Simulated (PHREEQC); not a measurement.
Part of a PHREEQC output (ion-association model, phreeqc.dat) (species under 1e-09 mol/kgw left out):

```
Initial solution 1.

-----------------------------Solution composition------------------------------

	Elements           Molality       Moles

	Cu(2)             1.400e-01   1.400e-01
	S(6)              3.300e-01   3.300e-01

----------------------------Description of solution----------------------------

                                       pH  =   0.866      Charge balance
                                       pe  =   4.000
    Specific Conductance (µS/cm,  10°C)  = 42373
                        Density (g/cm³)  =   1.03303
                               Volume (L)  =   1.00770
                        Activity of water  =   0.990
                 Ionic strength (mol/kgw)  =   5.066e-01
                       Mass of water (kg)  =   1.000e+00
                 Total alkalinity (eq/kg)  =  -3.800e-01
                       Temperature (°C)  =   9.90
                  Electrical balance (eq)  =   1.079e-10
 Percent error, 100*(Cat-|An|)/(Cat+|An|)  =   0.00
                               Iterations  =  10
                                  Total H  = 1.113924e+02
                                  Total O  = 5.682622e+01

----------------------------Distribution of species----------------------------

                                               Log       Log       Log    mole V
   Species          Molality    Activity  Molality  Activity     Gamma  cm³/mol

   H+              1.775e-01   1.363e-01    -0.751    -0.866    -0.115      0.00
   H2O             5.551e+01   9.899e-01     1.744    -0.004     0.000     18.02
Cu(2)         1.400e-01
   Cu+2            8.539e-02   2.183e-02    -1.069    -1.661    -0.592    -25.54
   CuSO4           5.461e-02   6.136e-02    -1.263    -1.212     0.051     10.70
   CuOH+           2.421e-09   1.586e-09    -8.616    -8.800    -0.184     (0)
S(6)          3.300e-01
   HSO4-           2.025e-01   1.497e-01    -0.694    -0.825    -0.131     39.43
   SO4-2           7.289e-02   1.536e-02    -1.137    -1.814    -0.676     13.94
   CuSO4           5.461e-02   6.136e-02    -1.263    -1.212     0.051     10.70

------------------------------Saturation indices-------------------------------

  Phase               SI** log IAP   log K(283 K,   1 atm)

  H2(g)            -9.76    -12.81   -3.05  H2
  H2O(g)           -1.92     -0.00    1.91  H2O
  O2(g)           -69.13    -71.90   -2.76  O2

**For a gas, SI = log10(fugacity). Fugacity = pressure * phi / 1 atm.
  For ideal gases, phi = 1.
```

### Question
What share of the Cu does its main species hold, and what mean charge does dissolved Cu carry?

### Answer
Cu+2 holds 61 % of the Cu; over all its species the charge per Cu is 1.22.

No solid was allowed to form. Complexes and solids missing from the database can't appear. At this temperature some constants are extrapolated from 25 °C, and those without enthalpy data are left unchanged. Rows of some solids may be left out of the saturation table. The pe isn't typed and stays at its default of 4, so the indices of metals, sulfur and redox gases mean little. Solids whose constants lack an enthalpy keep their 25 °C log K in the table.
